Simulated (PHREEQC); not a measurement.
**Metal-bearing waste water**

Solution (25 °C): 0.0059 mol/kgw ZnSO4, 0.00022 mol/kgw CaCl2, 0.0058 mol/kgw NaF and 3e-05 mol/kgw NaCl. Closed to the air; pH follows from the charge balance.

The numbers come from PHREEQC with the ion-association model, wateq4f.dat.

**Question.** Give the saturation index SI = log(IAP/K) of Gypsum (CaSO4:2H2O), Zn4(OH)6SO4 (Zn4(OH)6SO4), Zn(OH)2-a (Zn(OH)2), Zn(OH)2-e (Zn(OH)2), before anything precipitates. Which could form?

**Answer.** Gypsum -2.05; Zn4(OH)6SO4 -4.18; Zn(OH)2-a -2.63; Zn(OH)2-e -1.68. All of them are undersaturated. (pH 6.21.)
